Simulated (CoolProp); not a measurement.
The fluid at 293.15 K and 0.0152 MPa is compressed adiabatically to 0.108 MPa with isentropic efficiency 0.9. The same conditions are run with several fluids, on thermodynamics alone (safety and materials aside).

Model: reference Helmholtz-energy equation of state of each fluid (acetone: Lemmon 2006; R142b: Lemmon 2006; n-perfluoropentane: Gao 2022; sulfur dioxide: Gao 2016; R143a: Lemmon and Jacobsen 2000), in CoolProp.

| fluid | work (kJ/kg) | final temperature (K) | final density (kg/m³) |
|---|---|---|---|
| acetone | 99.8 | ? | ? |
| R142b | 57.8 | ? | ? |
| n-perfluoropentane | 18.7 | 317.6 | ? |
| sulfur dioxide | 101 | 446.9 | 1.87 |
| R143a | 69.7 | ? | ? |

**Question.** What belongs in the gaps?

**Answer.** 
- acetone, final temperature (K): 368.5
- acetone, final density (kg/m³): 2.12
- R142b, final temperature (K): 360.2
- R142b, final density (kg/m³): 3.68
- n-perfluoropentane, final density (kg/m³): 12.4
- R143a, final temperature (K): 364.4
- R143a, final density (kg/m³): 3.02
